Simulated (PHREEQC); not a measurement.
PHREEQC input (Pitzer model, pitzer.dat):

```
SOLUTION 1
  temp 25
  units mol/kgw
  pH 7 charge
  Br 0.6
  Na 0.6
  Cl 0.58
  Sr 0.29
  Si 4.3e-05
END
```

Output (species under 1e-10 mol/kgw left out):

```
Initial solution 1.

-----------------------------Solution composition------------------------------

	Elements           Molality       Moles

	Br                6.000e-01   6.000e-01
	Cl                5.800e-01   5.800e-01
	Na                6.000e-01   6.000e-01
	Si                4.300e-05   4.300e-05
	Sr                2.900e-01   2.900e-01

----------------------------Description of solution----------------------------

                                       pH  =   6.656      Charge balance
                                       pe  =   4.000
    Specific Conductance (µS/cm,  25°C)  = 80675
                        Density (g/cm³)  =   1.08099
                               Volume (L)  =   1.02472
                        Activity of water  =   0.965
                 Ionic strength (mol/kgw)  =   1.470e+00
                       Mass of water (kg)  =   1.000e+00
                 Total alkalinity (eq/kg)  =   3.120e-15
                       Temperature (°C)  =  25.00
                  Electrical balance (eq)  =   1.477e-12
 Percent error, 100*(Cat-|An|)/(Cat+|An|)  =   0.00
                               Iterations  =  10
                         Gamma iterations  =   4
                      Osmotic coefficient  =   0.95203
                         Density of water  =   0.99704
                                  Total H  = 1.110126e+02
                                  Total O  = 5.550639e+01

----------------------------Distribution of species----------------------------

                                                    MacInnes  MacInnes
                                MacInnes       Log       Log       Log    mole V
   Species          Molality    Activity  Molality  Activity     Gamma  cm³/mol

   H+              2.210e-07   2.207e-07    -6.656    -6.656    -0.001      0.00
   OH-             1.287e-07   4.427e-08    -6.891    -7.354    -0.463     -1.39
   H2O             5.551e+01   9.651e-01     1.744    -0.015     0.000     18.07
Br            6.000e-01
   Br-             6.000e-01   3.725e-01    -0.222    -0.429    -0.207     25.59
Cl            5.800e-01
   Cl-             5.800e-01   3.391e-01    -0.237    -0.470    -0.233     19.12
Na            6.000e-01
   Na+             6.000e-01   4.544e-01    -0.222    -0.343    -0.121     -0.08
Si            4.300e-05
   H4SiO4          4.291e-05   4.592e-05    -4.367    -4.338     0.029     52.08
   H3SiO4-         9.229e-08   3.068e-08    -7.035    -7.513    -0.478     29.09
Sr            2.900e-01
   Sr+2            2.900e-01   7.832e-02    -0.538    -1.106    -0.569    -16.03

------------------------------Saturation indices-------------------------------

  Phase               SI** log IAP   log K(298 K,   1 atm)

  Chalcedony       -0.76     -4.31   -3.55  SiO2
  H2O(g)           -1.52     -0.02    1.50  H2O
  Halite           -2.39     -0.81    1.58  NaCl
  Quartz           -0.33     -4.31   -3.98  SiO2
  SiO2(a)          -1.65     -4.31   -2.66  SiO2

**For a gas, SI = log10(fugacity). Fugacity = pressure * phi / 1 atm.
  For ideal gases, phi = 1.
```

Precipitation was switched off in this run. Species that the database lacks are ignored. In brines, pH and single-ion activities rest on the MacInnes convention. Rows of some solids may be left out of the saturation table. The pe isn't typed and stays at its default of 4, so the indices of metals, sulfur and redox gases mean little.
